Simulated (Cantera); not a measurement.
Input: 1 mol CCl₄, 0.032 mol HCl, 0.066 mol F₂, equilibrated at 2323 K and 46.0 mbar.

Cantera equilibrium calculation (NASA polynomials, part measured and part estimated; ideal gas, pure solids and liquids). Rates play no part.

| species | before | after |
|---|---|---|
| Cl | 0.963 | 0.978 |
| Cl₂ | 0.00929 | 0.00960 |
| HF | 0.00701 | 0.00544 |
| F | 0.0151 | 0.00378 |
| CF₂ | 0.00453 | 0.000283 |
| CF₄ | 7.76e-5 | 3.02e-7 |
| CF₃ | 3.38e-5 | 5.26e-7 |
| CF | 0.000274 | 6.85e-5 |
| ClF | 0.000250 | 6.34e-5 |
| HCl | 0.000789 | 0.00249 |
| C₂Cl₂ | 3.56e-5 | 3.68e-5 |
| C(graphite), mol | 0.979 | 0.998 |
Gas species are given as mole fractions.

### Question
Name the change that produced these shifts.
A. F₂ from 0.066 to 0.02 mol
B. CCl₄ replaced by c-C₄F₈
C. pressure from 46.0 mbar to 4.50 Pa
D. temperature from 2323 K to 3150 K

### Answer
A, F₂ from 0.066 to 0.02 mol
